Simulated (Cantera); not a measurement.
An adiabatic, constant-volume homogeneous reactor starts with 8.67 % CH4, 11.5 % O2, 79.8 % N2, equivalence ratio 1.5, at 1225 K and 100000 Pa.

Computed with Cantera and GRI-Mech 3.0 (53 species, 325 reactions).

**Question.** Predict: time of steepest temperature rise; temperature at 2.00 s; equilibrium temperature; x(O2) at 2.00 s; x(H2O2) at 2.00 s; x(CH2O) at 2.00 s.

**Answer.** time of steepest temperature rise: 69.3 ms
temperature at 2.00 s: 2448 K
equilibrium temperature: 2448 K
x(O2) at 2.00 s: 5.13e-5 (gas-phase equilibrium 5.13e-5)
x(H2O2) at 2.00 s: 7.33e-9 (gas-phase equilibrium 7.33e-9)
x(CH2O) at 2.00 s: 2.51e-9 (gas-phase equilibrium 2.51e-9)
